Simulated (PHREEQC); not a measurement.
PHREEQC input (ion-association model, wateq4f.dat):

```
SOLUTION 1
  temp 25
  units mmol/kgw
  pH 7 charge
  Cl 15.8
  Cu(2) 7.9
  S(6) 0.12
  C(4) 0.13
  Na 0.13
END
```

Output:

```
Initial solution 1.

-----------------------------Solution composition------------------------------

	Elements           Molality       Moles

	C(4)              1.300e-04   1.300e-04
	Cl                1.580e-02   1.580e-02
	Cu(2)             7.900e-03   7.900e-03
	Na                1.300e-04   1.300e-04
	S(6)              1.200e-04   1.200e-04

----------------------------Description of solution----------------------------

                                       pH  =   4.003      Charge balance
                                       pe  =   4.000
                        Activity of water  =   1.000
                 Ionic strength (mol/kgw)  =   2.352e-02
                       Mass of water (kg)  =   1.000e+00
                 Total alkalinity (eq/kg)  =  -1.100e-04
                       Total CO2 (mol/kg)  =   1.300e-04
                       Temperature (°C)  =  25.00
                  Electrical balance (eq)  =  -1.193e-18
 Percent error, 100*(Cat-|An|)/(Cat+|An|)  =  -0.00
                               Iterations  =  12
                                  Total H  = 1.110125e+02
                                  Total O  = 5.550696e+01

----------------------------Distribution of species----------------------------

                                               Log       Log       Log    mole V
   Species          Molality    Activity  Molality  Activity     Gamma  cm³/mol

   H+              1.125e-04   9.938e-05    -3.949    -4.003    -0.054      0.00
   OH-             1.173e-10   1.007e-10    -9.931    -9.997    -0.066     (0)
   H2O             5.551e+01   9.996e-01     1.744    -0.000     0.000     18.07
C(4)          1.300e-04
   CO2             1.279e-04   1.286e-04    -3.893    -3.891     0.002     (0)
   CuHCO3+         1.474e-06   1.272e-06    -5.831    -5.896    -0.064     (0)
   HCO3-           6.625e-07   5.751e-07    -6.179    -6.240    -0.061     (0)
   CuCO3           6.395e-09   6.429e-09    -8.194    -8.192     0.002     (0)
   NaHCO3          3.613e-11   3.633e-11   -10.442   -10.440     0.002     (0)
   CO3-2           4.781e-13   2.714e-13   -12.320   -12.566    -0.246     (0)
   NaCO3-          6.540e-16   5.676e-16   -15.184   -15.246    -0.061     (0)
   Cu(CO3)2-2      3.968e-18   2.196e-18   -17.401   -17.658    -0.257     (0)
Cl            1.580e-02
   Cl-             1.561e-02   1.341e-02    -1.807    -1.873    -0.066     (0)
   CuCl+           1.850e-04   1.592e-04    -3.733    -3.798    -0.065     (0)
   CuCl2           1.140e-06   1.146e-06    -5.943    -5.941     0.002     (0)
   CuCl3-          6.335e-11   5.453e-11   -10.198   -10.263    -0.065     (0)
   CuCl4-2         6.515e-15   3.664e-15   -14.186   -14.436    -0.250     (0)
Cu(2)         7.900e-03
   Cu+2            7.672e-03   4.412e-03    -2.115    -2.355    -0.240     (0)
   CuCl+           1.850e-04   1.592e-04    -3.733    -3.798    -0.065     (0)
   CuSO4           3.997e-05   4.019e-05    -4.398    -4.396     0.002     (0)
   CuHCO3+         1.474e-06   1.272e-06    -5.831    -5.896    -0.064     (0)
   CuCl2           1.140e-06   1.146e-06    -5.943    -5.941     0.002     (0)
   CuOH+           5.155e-07   4.437e-07    -6.288    -6.353    -0.065     (0)
   Cu2(OH)2+2      1.557e-07   8.616e-08    -6.808    -7.065    -0.257     (0)
   Cu(OH)2         9.274e-09   9.325e-09    -8.033    -8.030     0.002     (0)
   CuCO3           6.395e-09   6.429e-09    -8.194    -8.192     0.002     (0)
   CuCl3-          6.335e-11   5.453e-11   -10.198   -10.263    -0.065     (0)
   CuCl4-2         6.515e-15   3.664e-15   -14.186   -14.436    -0.250     (0)
   Cu(OH)3-        6.552e-18   5.651e-18   -17.184   -17.248    -0.064     (0)
   Cu(CO3)2-2      3.968e-18   2.196e-18   -17.401   -17.658    -0.257     (0)
   Cu(OH)4-2       2.049e-26   1.134e-26   -25.688   -25.945    -0.257     (0)
H(0)          1.391e-19
   H2              6.955e-20   6.992e-20   -19.158   -19.155     0.002     (0)
Na            1.300e-04
   Na+             1.300e-04   1.123e-04    -3.886    -3.949    -0.063     (0)
   NaSO4-          2.894e-08   2.512e-08    -7.539    -7.600    -0.061     (0)
   NaHCO3          3.613e-11   3.633e-11   -10.442   -10.440     0.002     (0)
   NaCO3-          6.540e-16   5.676e-16   -15.184   -15.246    -0.061     (0)
O(0)          0.000e+00
   O2              0.000e+00   0.000e+00   -54.072   -54.070     0.002     (0)
S(6)          1.200e-04
   SO4-2           7.950e-05   4.462e-05    -4.100    -4.351    -0.251     (0)
   CuSO4           3.997e-05   4.019e-05    -4.398    -4.396     0.002     (0)
   HSO4-           4.993e-07   4.311e-07    -6.302    -6.365    -0.064     (0)
   NaSO4-          2.894e-08   2.512e-08    -7.539    -7.600    -0.061     (0)

------------------------------Saturation indices-------------------------------

  Phase               SI** log IAP   log K(298 K,   1 atm)

  Antlerite        -3.70      4.59    8.29  Cu3(OH)4SO4
  Atacamite        -1.92      5.42    7.34  Cu2(OH)3Cl
  Azurite          -7.29     -3.54    3.75  Cu3(OH)2(CO3)2
  Brochantite      -5.10     10.24   15.34  Cu4(OH)6SO4
  Chalcanthite     -4.07     -6.71   -2.64  CuSO4:5H2O
  CO2(g)           -2.42     -3.89   -1.47  CO2
  Cu(OH)2          -2.99      5.65    8.64  Cu(OH)2
  CuCO3            -5.29    -14.92   -9.63  CuCO3
  CuOCuSO4        -12.59     -1.06   11.53  CuO:CuSO4
  CuSO4            -9.72     -6.71    3.01  CuSO4
  H2(g)           -16.01    -19.16   -3.15  H2
  H2O(g)           -1.51     -0.00    1.51  H2O
  Halite           -7.40     -5.82    1.58  NaCl
  Langite          -6.55     10.24   16.79  Cu4(OH)6SO4:H2O
  Malachite        -4.09      1.06    5.15  Cu2(OH)2CO3
  Melanothallite   -9.83     -6.10    3.73  CuCl2
  Mirabilite      -11.14    -12.25   -1.11  Na2SO4:10H2O
  Nahcolite        -9.64    -10.19   -0.55  NaHCO3
  Natron          -19.16    -20.47   -1.31  Na2CO3:10H2O
  O2(g)           -51.18    -54.07   -2.89  O2
  Tenorite         -1.97      5.65    7.62  CuO
  Thenardite      -12.07    -12.25   -0.18  Na2SO4
  Thermonatrite   -20.59    -20.47    0.12  Na2CO3:H2O
  Trona           -29.86    -30.66   -0.80  NaHCO3:Na2CO3:2H2O

**For a gas, SI = log10(fugacity). Fugacity = pressure * phi / 1 atm.
  For ideal gases, phi = 1.
```

Precipitation was switched off in this run. Species that the database lacks are ignored. Rows of some solids may be left out of the saturation table. The pe isn't typed and stays at its default of 4, so the indices of metals, sulfur and redox gases mean little.
